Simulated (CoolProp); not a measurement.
A single-stage vapour-compression cycle with R1123: evaporating at 259.15 K (dew point), condensing at 297.15 K (bubble point), superheat 10 K, subcooling 8 K, compressor efficiency 0.75, no pressure losses. Each further row changes one setting.

The numbers come from the reference Helmholtz-energy equation of state, Akasaka 2020 in CoolProp.

```json
[
 {"case": "as stated", "cooling COP": "4.25", "pressure ratio": "2.94", "discharge temperature (K)": "325.0", "refrigerating effect (kJ/kg)": "151", "volumetric capacity (kJ/m³)": "4430"},
 {"case": "evaporating temperature 264.15 K", "cooling COP": "5.10", "pressure ratio": "2.51", "discharge temperature (K)": "322.3", "refrigerating effect (kJ/kg)": "153", "volumetric capacity (kJ/m³)": "5270"},
 {"case": "condensing temperature 292.15 K", "cooling COP": "5.07", "pressure ratio": "2.60", "discharge temperature (K)": "318.1", "refrigerating effect (kJ/kg)": "159", "volumetric capacity (kJ/m³)": "4660"},
 {"case": "subcooling 13 K", "cooling COP": "4.47", "pressure ratio": "2.94", "discharge temperature (K)": "325.0", "refrigerating effect (kJ/kg)": "159", "volumetric capacity (kJ/m³)": "4660"},
 {"case": "superheat 20 K", "cooling COP": "4.25", "pressure ratio": "2.94", "discharge temperature (K)": "335.3", "refrigerating effect (kJ/kg)": "160", "volumetric capacity (kJ/m³)": "4450"},
 {"case": "compressor efficiency 0.65", "cooling COP": "3.68", "pressure ratio": "2.94", "discharge temperature (K)": "330.0", "refrigerating effect (kJ/kg)": "151", "volumetric capacity (kJ/m³)": "4430"}
]
```
